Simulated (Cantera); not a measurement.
Source: NASA polynomial tables (part measured, part estimated), evaluated in Cantera. Values are per mole of reaction as written; species without (g) are pure solids or liquids, kept so even where they would boil at 1 bar.

**Question.** Between 300 and 973 K, where is each reaction favourable under standard conditions?
- 2 MgCO₃ + 2 CH₃(g) + 5 H₂(g) = 2 C₂H₅OH(g) + 2 Mg(OH)₂
- Mg(OH)₂ + C₆H₆(g) + 7 CH₃OH(g) = 6 C₂H₅OH(g) + MgCO₃

**Answer.** 
- 2 MgCO₃ + 2 CH₃(g) + 5 H₂(g) = 2 C₂H₅OH(g) + 2 Mg(OH)₂: ΔG° is -244 kJ at 300 K and 109 kJ at 973 K; it changes sign between 723 and 773 K. ΔH° is -416 kJ and ΔS° -540 J/K at 973 K.
- Mg(OH)₂ + C₆H₆(g) + 7 CH₃OH(g) = 6 C₂H₅OH(g) + MgCO₃: ΔG° is -195 kJ at 300 K and -26 kJ at 973 K; it stays negative (K > 1). ΔH° is -257 kJ and ΔS° -238 J/K at 973 K.
